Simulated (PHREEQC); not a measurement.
Solution A (3.2 mmol/kgw H3AsO4, 43 mmol/kgw NaOH and 57 mmol/kgw NaCl) is mixed with solution B (0.021 mol/kgw HF and 4e-05 mol/kgw (CH3)4NF) at 25 °C; shares are by mass of water, 1 kg in all. Oxygen alone is held at its pressure in air (log pO2 = -0.68). The system is closed to CO2. Solids allowed: Halite. Others were left out.

The numbers come from PHREEQC with the ion-association model, wateq4f.dat.

| share of solution B | pH | AsO4-3 (mol/kgw) | HF (mol/kgw) | F- (mol/kgw) |
|---|---|---|---|---|
| 0 | 12.40 | 0.00305 | 0 | 0 |
| 0.1 | 12.33 | 0.00271 | 1.06e-12 | 0.00204 |
| 0.2 | 12.24 | 0.00237 | 2.65e-12 | 0.00410 |
| 0.3 | 12.13 | 0.00203 | 5.24e-12 | 0.00616 |
| 0.4 | 11.98 | 0.00165 | 1.02e-11 | 0.00824 |
| 0.5 | 11.72 | 0.00122 | 2.33e-11 | 0.0103 |
| 0.6 | 11.09 | 0.000528 | 1.22e-10 | 0.0124 |
| 0.7 | 3.79 | 2.06e-14 | 0.00241 | 0.0119 |
| 0.8 | 3.17 | 0 | 0.00747 | 0.00851 |
| 0.9 | 2.79 | 0 | 0.0120 | 0.00558 |
| 1 | 2.48 | 0 | 0.0159 | 0.00339 |

Complexes and solids missing from the database can't appear. (CH3)4N+ isn't in the database: it is added as a free cation with an ion size of 4 Å. wateq4f.dat counts part of the HF as a dimer, H2F2, which phreeqc.dat doesn't know; its constant is uncertain.
